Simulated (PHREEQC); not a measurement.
K2CO3 is added in steps, without added water, to 1 kg of water holding 7 mmol/kgw NaH2PO4, 6.3 mmol/kgw Na2CO3 and 0.1 mmol/kgw KCl, at 25 °C. O2 is buffered at 0.21 atm. CO2 from the air is kept out. Only these solids could form: Halite, Nahcolite, Natron.

Base run: PHREEQC, ion-association model, wateq4f.dat. Each further column changes one thing. The table gives NaCO3- (mol/kgw).

| K2CO3 added (mol) | base | Na2CO3 replaced by CO2 at the same molality | diluted 100-fold with water | KCl from 0.0001 to 0.00015 mol/kgw | no solid may form |
|---|---|---|---|---|---|
| 0 | 8.89e-6 | [?] | 1.30e-9 | 8.88e-6 | 8.89e-6 |
| 0.0059 | 0.000739 | [?] | 1.05e-5 | 0.000739 | 0.000739 |
| 0.00885 | 0.00109 | 1.04e-6 | 1.45e-5 | 0.00109 | 0.00109 |
| 0.01475 | 0.00171 | 8.89e-5 | 2.11e-5 | 0.00171 | 0.00171 |
| 0.02065 | 0.00224 | [?] | [?] | 0.00224 | 0.00224 |
| 0.0236 | 0.00247 | 0.000495 | 2.90e-5 | 0.00247 | 0.00247 |
| 0.0295 | 0.00290 | 0.000709 | 3.33e-5 | 0.00290 | 0.00290 |
| 0.0354 | 0.00329 | 0.000892 | [?] | 0.00329 | 0.00329 |
| 0.03835 | 0.00347 | 0.000975 | 3.90e-5 | 0.00347 | 0.00347 |
| 0.04425 | 0.00381 | 0.00113 | [?] | 0.00381 | 0.00381 |
| 0.05015 | 0.00412 | 0.00126 | 4.53e-5 | 0.00412 | 0.00412 |
| 0.0531 | 0.00427 | 0.00133 | 4.68e-5 | 0.00427 | 0.00427 |
| 0.059 | 0.00455 | [?] | 4.95e-5 | 0.00455 | 0.00455 |

Fill in the missing entries.


- 0, Na2CO3 replaced by CO2 at the same molality: 9.49e-12
- 0.0059, Na2CO3 replaced by CO2 at the same molality: 2.93e-7
- 0.02065, Na2CO3 replaced by CO2 at the same molality: 0.000373
- 0.02065, diluted 100-fold with water: 2.66e-5
- 0.0354, diluted 100-fold with water: 3.72e-5
- 0.04425, diluted 100-fold with water: 4.23e-5
- 0.059, Na2CO3 replaced by CO2 at the same molality: 0.00145

H3PO4, which wateq4f.dat lacks, is added to it with the constant of phreeqc.dat.
